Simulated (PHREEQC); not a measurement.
Dissolve 0.24 mol CuSO4, 3.3e-05 mol HCl and 0.00022 mol Na2SO4 per kg of water at 25 °C. Closed to the air; pH follows from the charge balance.

Equilibrium calculation in PHREEQC: ion-association model, wateq4f.dat.

Q: Give the saturation index SI = log(IAP/K) of Cu(OH)2 (Cu(OH)2), Tenorite (CuO), Brochantite (Cu4(OH)6SO4), Chalcanthite (CuSO4:5H2O), Antlerite (Cu3(OH)4SO4), Atacamite (Cu2(OH)3Cl), before anything precipitates. Which could form?

A: Cu(OH)2 -1.41; Tenorite -0.38; Brochantite +3.20; Chalcanthite -0.53; Antlerite +3.02; Atacamite -1.96. Supersaturated: Brochantite, Antlerite. (pH 4.39.)

A positive SI says that a solid can form, not how fast.
